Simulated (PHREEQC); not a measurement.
PHREEQC input (ion-association model, phreeqc.dat):

```
SOLUTION 1
  temp 18
  units mmol/kgw
  pH 7 charge
  Br 40
  Ca 20
END
```

Output (species under 1e-08 mol/kgw left out):

```
Initial solution 1.

-----------------------------Solution composition------------------------------

	Elements           Molality       Moles

	Br                4.000e-02   4.000e-02
	Ca                2.000e-02   2.000e-02

----------------------------Description of solution----------------------------

                                       pH  =   7.056      Charge balance
                                       pe  =   4.000
    Specific Conductance (µS/cm,  18°C)  = 3702
                        Density (g/cm³)  =   1.00197
                               Volume (L)  =   1.00203
                        Activity of water  =   0.999
                 Ionic strength (mol/kgw)  =   6.000e-02
                       Mass of water (kg)  =   1.000e+00
                 Total alkalinity (eq/kg)  =   5.158e-18
                       Temperature (°C)  =  18.00
                  Electrical balance (eq)  =  -2.996e-16
 Percent error, 100*(Cat-|An|)/(Cat+|An|)  =  -0.00
                               Iterations  =   4
                                  Total H  = 1.110124e+02
                                  Total O  = 5.550622e+01

----------------------------Distribution of species----------------------------

                                               Log       Log       Log    mole V
   Species          Molality    Activity  Molality  Activity     Gamma  cm³/mol

   H+              1.037e-07   8.791e-08    -6.984    -7.056    -0.072      0.00
   OH-             8.260e-08   6.616e-08    -7.083    -7.179    -0.096     -4.18
   H2O             5.551e+01   9.990e-01     1.744    -0.000     0.000     18.04
Br            4.000e-02
   Br-             4.000e-02   3.181e-02    -1.398    -1.497    -0.100     24.37
Ca            2.000e-02
   Ca+2            2.000e-02   9.086e-03    -1.699    -2.042    -0.343    -17.71
   CaOH+           2.109e-08   1.714e-08    -7.676    -7.766    -0.090     (0)

------------------------------Saturation indices-------------------------------

  Phase               SI** log IAP   log K(291 K,   1 atm)

  H2(g)           -22.15    -25.23   -3.08  H2
  H2O(g)           -1.69     -0.00    1.69  H2O
  O2(g)           -41.39    -44.23   -2.84  O2

**For a gas, SI = log10(fugacity). Fugacity = pressure * phi / 1 atm.
  For ideal gases, phi = 1.
```

This is a speciation only: nothing precipitates in the calculation. Rows of some solids may be left out of the saturation table. The pe isn't typed and stays at its default of 4, so the indices of metals, sulfur and redox gases mean little. Solids whose constants lack an enthalpy keep their 25 °C log K in the table.
